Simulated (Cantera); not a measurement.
A perfectly stirred reactor is fed with 0.260 % C2H4, 3.28 % O2, 96.5 % N2, equivalence ratio 0.24, at 6080 Torr; it is held at 1275 K, and followed from long to short residence time.

Model: GRI-Mech 3.0 (53 species, 325 reactions), integrated in Cantera. GRI-Mech 3.0 was tuned for natural gas; its chemistry of ethylene as a main component is partial and can be far from experiment.

x: mole fraction; the columns are a selection and need not sum to one.

```json
[
 {"τ (s)": "1.0", "x C2H4": "3.74e-6", "x O2": "0.0250", "x H2O2": "5.39e-9", "x NO": "1.75e-7", "x HCO": "6.16e-11", "x C2H2": "2.59e-7", "x CH2": "2.09e-11"},
 {"τ (s)": "0.60", "x C2H4": "5.30e-6", "x O2": "0.0251", "x H2O2": "9.39e-9", "x NO": "1.68e-7", "x HCO": "1.06e-10", "x C2H2": "2.94e-7", "x CH2": "3.65e-11"},
 {"τ (s)": "0.35", "x C2H4": "7.53e-6", "x O2": "0.0251", "x H2O2": "1.75e-8", "x NO": "?", "x HCO": "1.86e-10", "x C2H2": "3.37e-7", "x CH2": "6.43e-11"},
 {"τ (s)": "0.20", "x C2H4": "1.07e-5", "x O2": "0.0252", "x H2O2": "3.34e-8", "x NO": "?", "x HCO": "3.34e-10", "x C2H2": "3.93e-7", "x CH2": "1.14e-10"},
 {"τ (s)": "0.12", "x C2H4": "1.45e-5", "x O2": "0.0252", "x H2O2": "5.91e-8", "x NO": "?", "x HCO": "5.68e-10", "x C2H2": "4.62e-7", "x CH2": "1.89e-10"},
 {"τ (s)": "0.068", "x C2H4": "2.04e-5", "x O2": "0.0254", "x H2O2": "1.08e-7", "x NO": "?", "x HCO": "1.02e-9", "x C2H2": "5.71e-7", "x CH2": "3.31e-10"},
 {"τ (s)": "0.040", "x C2H4": "2.79e-5", "x O2": "0.0255", "x H2O2": "1.84e-7", "x NO": "?", "x HCO": "1.74e-9", "x C2H2": "7.18e-7", "x CH2": "5.55e-10"},
 {"τ (s)": "0.023", "x C2H4": "3.90e-5", "x O2": "0.0257", "x H2O2": "3.12e-7", "x NO": "?", "x HCO": "3.04e-9", "x C2H2": "9.45e-7", "x CH2": "9.44e-10"},
 {"τ (s)": "0.013", "x C2H4": "5.54e-5", "x O2": "0.0259", "x H2O2": "5.22e-7", "x NO": "?", "x HCO": "5.35e-9", "x C2H2": "1.30e-6", "x CH2": "1.62e-9"},
 {"τ (s)": "0.0078", "x C2H4": "7.63e-5", "x O2": "0.0262", "x H2O2": "8.04e-7", "x NO": "?", "x HCO": "8.82e-9", "x C2H2": "1.79e-6", "x CH2": "2.62e-9"},
 {"τ (s)": "0.0045", "x C2H4": "0.000109", "x O2": "0.0265", "x H2O2": "1.25e-6", "x NO": "?", "x HCO": "1.50e-8", "x C2H2": "2.60e-6", "x CH2": "4.34e-9"}
]
```

Q: Complete the blanks.

A: 
- 0.35, x NO: 1.53e-7
- 0.20, x NO: 1.31e-7
- 0.12, x NO: 1.06e-7
- 0.068, x NO: 7.74e-8
- 0.040, x NO: 5.42e-8
- 0.023, x NO: 3.53e-8
- 0.013, x NO: 2.17e-8
- 0.0078, x NO: 1.37e-8
- 0.0045, x NO: 8.44e-9
